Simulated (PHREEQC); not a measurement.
3.7 g of hydrous ferric oxide (600 m²/g; 0.2 weak and 0.005 strong sites per Fe, Dzombak-Morel constants, diffuse double layer) in 1 kg of water with 0.001 mol/kgw of an inert sodium salt and 0.73 mmol/kgw CuSO4, at 25 °C; the pH is set by adding NaOH or the inert anion's acid. Oxygen alone is held at its pressure in air (log pO2 = -0.68). No CO2 enters from the air. Precipitation was switched off in this run.

Base run: PHREEQC, ion-association model, wateq4f.dat. Each further column changes one thing. The table gives S sorbed (%).

```json
[
 {"pH": "4", "base": "100.0", "no electrostatic term (-no_edl)": "(withheld)", "background salt from 0.001 to 0.0001 mol/kgw": "100.0", "oxide from 3.7 to 18 g/kgw": "100.0", "0.01 mol/kgw ZnSO4 added": "36.1"},
 {"pH": "5.5", "base": "99.9", "no electrostatic term (-no_edl)": "1.7", "background salt from 0.001 to 0.0001 mol/kgw": "99.9", "oxide from 3.7 to 18 g/kgw": "100.0", "0.01 mol/kgw ZnSO4 added": "(withheld)"},
 {"pH": "6.5", "base": "95.2", "no electrostatic term (-no_edl)": "2.0", "background salt from 0.001 to 0.0001 mol/kgw": "96.1", "oxide from 3.7 to 18 g/kgw": "99.4", "0.01 mol/kgw ZnSO4 added": "(withheld)"},
 {"pH": "8", "base": "8.5", "no electrostatic term (-no_edl)": "(withheld)", "background salt from 0.001 to 0.0001 mol/kgw": "8.8", "oxide from 3.7 to 18 g/kgw": "(withheld)", "0.01 mol/kgw ZnSO4 added": "20.5"},
 {"pH": "9.5", "base": "0.0", "no electrostatic term (-no_edl)": "0.7", "background salt from 0.001 to 0.0001 mol/kgw": "0.0", "oxide from 3.7 to 18 g/kgw": "0.0", "0.01 mol/kgw ZnSO4 added": "(withheld)"},
 {"pH": "10.5", "base": "0.0", "no electrostatic term (-no_edl)": "0.1", "background salt from 0.001 to 0.0001 mol/kgw": "0.0", "oxide from 3.7 to 18 g/kgw": "0.0", "0.01 mol/kgw ZnSO4 added": "0.1"},
 {"pH": "12", "base": "0.0", "no electrostatic term (-no_edl)": "0.0", "background salt from 0.001 to 0.0001 mol/kgw": "0.0", "oxide from 3.7 to 18 g/kgw": "0.0", "0.01 mol/kgw ZnSO4 added": "0.0"}
]
```

### Question
Fill in the missing entries.

### Answer

- 4, no electrostatic term (-no_edl): 1.6
- 5.5, 0.01 mol/kgw ZnSO4 added: 30.8
- 6.5, 0.01 mol/kgw ZnSO4 added: 23.8
- 8, no electrostatic term (-no_edl): 3.1
- 8, oxide from 3.7 to 18 g/kgw: 22.3
- 9.5, 0.01 mol/kgw ZnSO4 added: 3.9

In at least one series the solution becomes supersaturated in solids that the run did not let form, among them Tenorite. The database's constant for dissolved Cu(OH)2 is higher than later reviews accept.
